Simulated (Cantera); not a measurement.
Charge: 1 mol SiC, a varied amount of O₂, 10 mol H₂, equilibrated at 7.50 Torr.

Cantera equilibrium calculation (NASA polynomials, part measured and part estimated; ideal gas, pure solids and liquids). Candidate condensed phases: C, C₆H₆, C₇H₈, C₈H₁₈, H₂O, Si, SiC, SiO₂; 123 gas species. Mutual solubility and eutectic melting of coexisting phases are not modelled. The tables hold silica as quartz up to 1696 K and as liquid above; real silica turns to tridymite and cristobalite and melts near 1996 K. Equilibrium is a limit: real reactors are often held back by kinetics, nucleation or transport.

Stable condensed phases, one row left out:

```
T in K \ n(O₂) in mol
         0.0087  0.021  0.049   0.12   0.28   0.67    1.6
   2248       A      A      A      A      A      A      B
   2148       A      A      A      A      A      A      B
   2048       A      A      A      A      A      A      B
   1848       A      A      A      A      A      A      C
   1748       A      A      A      A      A      A      C
   1648       A      A      A      A      A      A      C
   1548       A      A      A      A      A      D      C
   1448       A      A      A      D      D      D      C
   1348       D      D      D      D      D      D      C
   1248       D      D      D      D      E      E      C
   1148       D      D      E      E      E      E      C
```

A: SiC; B: gas only; C: SiO₂; D: SiC + SiO₂; E: C + SiC + SiO₂.

Problem. Give the row for 1948 K.

Solution. 0.0087: SiC; 0.021: SiC; 0.049: SiC; 0.12: SiC; 0.28: SiC; 0.67: SiC; 1.6: SiO₂.
